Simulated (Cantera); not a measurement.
Charge: 1 mol CH3SiH3, 0.094 mol CH4, a varied amount of H2, at 17.0 mbar.

Method: chemical equilibrium by Gibbs-energy minimisation in Cantera with the NASA 1993 tables (ideal gas, pure condensed phases). Candidate condensed phases: C, C6H6, C7H8, C8H18, Si, SiC; 87 gas species. The feed counts by its element totals alone. Kinetics and transport are ignored.

Problem. What condenses at these points (T in K, n(H2) in mol): (1475, 680); (1625, 970); (1575, 1300); (1525, 680); (1625, 1100)?

Solution. 
```
T (K)  n(H2) in mol  condensed phases  Si condensed (%)
-----  ------------  ----------------  ----------------
1475            680           C + SiC             100.0
1625            970           C + SiC             100.0
1575           1300               SiC             100.0
1525            680           C + SiC             100.0
1625           1100               SiC             100.0
```
